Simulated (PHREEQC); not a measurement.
PHREEQC input (ion-association model, phreeqc.dat):

```
SOLUTION 1
  temp 20
  units mol/kgw
  pH 7 charge
  F 0.094
  Si 0.005
  N(-3) 0.01
  P 0.16
  Cl 0.0018
  Na 0.0018
END
```

Output (species under 1e-10 mol/kgw left out):

```
Initial solution 1.

-----------------------------Solution composition------------------------------

	Elements           Molality       Moles

	Cl                1.800e-03   1.800e-03
	F                 9.400e-02   9.400e-02
	N(-3)             1.000e-02   1.000e-02
	Na                1.800e-03   1.800e-03
	P                 1.600e-01   1.600e-01
	Si                5.000e-03   5.000e-03

----------------------------Description of solution----------------------------

                                       pH  =   1.500      Charge balance
                                       pe  =   4.000
    Specific Conductance (µS/cm,  20°C)  = 11695
                        Density (g/cm³)  =   1.00783
                               Volume (L)  =   1.01005
                        Activity of water  =   0.995
                 Ionic strength (mol/kgw)  =   5.395e-02
                       Mass of water (kg)  =   1.000e+00
                 Total alkalinity (eq/kg)  =  -2.440e-01
                       Temperature (°C)  =  20.00
                  Electrical balance (eq)  =  -2.501e-15
 Percent error, 100*(Cat-|An|)/(Cat+|An|)  =  -0.00
                               Iterations  =  16
                                  Total H  = 1.115964e+02
                                  Total O  = 5.614622e+01

----------------------------Distribution of species----------------------------

                                               Log       Log       Log    mole V
   Species          Molality    Activity  Molality  Activity     Gamma  cm³/mol

   H+              3.715e-02   3.164e-02    -1.430    -1.500    -0.070      0.00
   H2O             5.551e+01   9.953e-01     1.744    -0.002     0.000     18.05
Cl            1.800e-03
   Cl-             1.800e-03   1.459e-03    -2.745    -2.836    -0.091     18.09
F             9.400e-02
   HF              6.142e-02   6.219e-02    -1.212    -1.206     0.005     12.26
   SiF6-2          5.000e-03   2.284e-03    -2.301    -2.641    -0.340     42.95
   F-              1.774e-03   1.433e-03    -2.751    -2.844    -0.093     -1.21
   HF2-            4.007e-04   3.279e-04    -3.397    -3.484    -0.087     21.99
   NaF             1.204e-06   1.219e-06    -5.919    -5.914     0.005      7.06
N(-3)         1.000e-02
   NH4+            1.000e-02   7.967e-03    -2.000    -2.099    -0.099     17.94
Na            1.800e-03
   Na+             1.799e-03   1.478e-03    -2.745    -2.830    -0.085     -1.48
   NaF             1.204e-06   1.219e-06    -5.919    -5.914     0.005      7.06
   NaHPO4-         1.923e-10   1.587e-10    -9.716    -9.799    -0.083     37.25
P             1.600e-01
   H3PO4           1.250e-01   1.266e-01    -0.903    -0.898     0.005     47.12
   H2PO4-          3.497e-02   2.887e-02    -1.456    -1.540    -0.083     33.56
   HPO4-2          1.206e-07   5.506e-08    -6.919    -7.259    -0.340      7.58
   NaHPO4-         1.923e-10   1.587e-10    -9.716    -9.799    -0.083     37.25
Si            5.000e-03
   SiF6-2          5.000e-03   2.284e-03    -2.301    -2.641    -0.340     42.95
   H4SiO4          1.056e-10   1.069e-10    -9.976    -9.971     0.005     52.53

------------------------------Saturation indices-------------------------------

  Phase               SI** log IAP   log K(293 K,   1 atm)

  Chalcedony       -6.36     -9.97   -3.61  SiO2
  H2(g)           -11.04    -14.13   -3.09  H2
  H2O(g)           -1.64     -0.00    1.63  H2O
  Halite           -7.23     -5.67    1.57  NaCl
  NH3(g)          -11.90    -10.00    1.90  NH3
  O2(g)           -62.92    -65.77   -2.85  O2
  Quartz           -5.91     -9.97   -4.06  SiO2
  SiO2(a)          -7.21     -9.97   -2.75  SiO2

**For a gas, SI = log10(fugacity). Fugacity = pressure * phi / 1 atm.
  For ideal gases, phi = 1.
```

Precipitation was switched off in this run. SiF6-2 is the database's only silicon fluoride. Rows of some solids may be left out of the saturation table. The pe isn't typed and stays at its default of 4, so the indices of metals, sulfur and redox gases mean little. The printed conductance leaves out ions that have no diffusion coefficient in the database.
